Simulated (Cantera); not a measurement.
A perfectly stirred reactor is fed with 0.313 % C2H6, 1.86 % O2, 97.8 % N2, equivalence ratio 0.59, at 180000 Pa; it is held at 1350 K, and followed from long to short residence time.

Model: GRI-Mech 3.0 (53 species, 325 reactions), integrated in Cantera.

**Question.** Predict: x(C2H6) at τ = 7.20 s; x(O2) at τ = 7.20 s; x(O) at τ = 7.20 s; x(HO2) at τ = 7.20 s; x(OH) at τ = 7.20 s; x(C2H6) at τ = 29.0 ms; x(O2) at τ = 29.0 ms; x(O) at τ = 29.0 ms; x(HO2) at τ = 29.0 ms; x(OH) at τ = 29.0 ms.

**Answer.** 
```json
{
  "x(C2H6) at τ = 7.20 s": "1.29e-7",
  "x(O2) at τ = 7.20 s": "0.00762",
  "x(O) at τ = 7.20 s": "1.83e-6",
  "x(HO2) at τ = 7.20 s": "1.40e-7",
  "x(OH) at τ = 7.20 s": "1.67e-5",
  "x(C2H6) at τ = 29.0 ms": "3.99e-6",
  "x(O2) at τ = 29.0 ms": "0.00787",
  "x(O) at τ = 29.0 ms": "5.15e-5",
  "x(HO2) at τ = 29.0 ms": "2.32e-6",
  "x(OH) at τ = 29.0 ms": "8.88e-5"
}
```
